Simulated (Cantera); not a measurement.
A perfectly stirred reactor is fed with 1.52 % C2H4, 3.24 % O2, 95.2 % N2, at 2.07 atm; it is held at 1275 K, and followed from long to short residence time.

Model: GRI-Mech 3.0 (53 species, 325 reactions), integrated in Cantera. GRI-Mech 3.0 was tuned for natural gas; its chemistry of ethylene as a main component is partial and can be far from experiment. The temperature is held fixed by assumption; the heat of reaction is taken as removed at once.

x: mole fraction; the columns are a selection and need not sum to one.

| τ (s) | x C2H4 | x O2 | x H2O2 | x NO | x HCO | x C2H2 | x CH2 |
|---|---|---|---|---|---|---|---|
| 1.0 | 0.000258 | 0.000680 | 3.04e-9 | 1.01e-8 | 2.70e-9 | 0.000562 | 9.22e-9 |
| 0.60 | [?] | [?] | [?] | [?] | [?] | [?] | [?] |
| 0.35 | 0.000356 | 0.00110 | 6.22e-9 | 2.14e-8 | 7.41e-9 | 0.000466 | 2.14e-8 |
| 0.20 | 0.000425 | 0.00143 | 9.42e-9 | 3.03e-8 | 1.29e-8 | 0.000416 | 3.21e-8 |
| 0.12 | 0.000501 | 0.00183 | 1.42e-8 | 3.98e-8 | 2.15e-8 | 0.000375 | 4.54e-8 |
| 0.068 | 0.000605 | 0.00241 | 2.33e-8 | 5.03e-8 | 3.78e-8 | 0.000336 | 6.49e-8 |
| 0.040 | 0.000729 | 0.00312 | 3.88e-8 | 5.78e-8 | 6.35e-8 | 0.000309 | 8.87e-8 |
| 0.023 | 0.000900 | 0.00406 | 6.86e-8 | 6.11e-8 | 1.07e-7 | 0.000292 | 1.21e-7 |
| 0.013 | 0.00114 | 0.00529 | 1.28e-7 | 5.90e-8 | 1.81e-7 | 0.000287 | 1.64e-7 |
| 0.0078 | 0.00144 | 0.00663 | 2.29e-7 | 5.35e-8 | 2.83e-7 | 0.000294 | 2.15e-7 |
| 0.0045 | [?] | [?] | [?] | [?] | [?] | 0.000313 | [?] |

Task: Complete the blanks.

Result: 
- 0.60, x C2H4: 0.000301
- 0.60, x O2: 0.000857
- 0.60, x H2O2: 4.28e-9
- 0.60, x NO: 1.47e-8
- 0.60, x HCO: 4.38e-9
- 0.60, x C2H2: 0.000516
- 0.60, x CH2: 1.40e-8
- 0.0045, x C2H4: 0.00186
- 0.0045, x O2: 0.00830
- 0.0045, x H2O2: 4.30e-7
- 0.0045, x NO: 4.60e-8
- 0.0045, x HCO: 4.50e-7
- 0.0045, x CH2: 2.87e-7
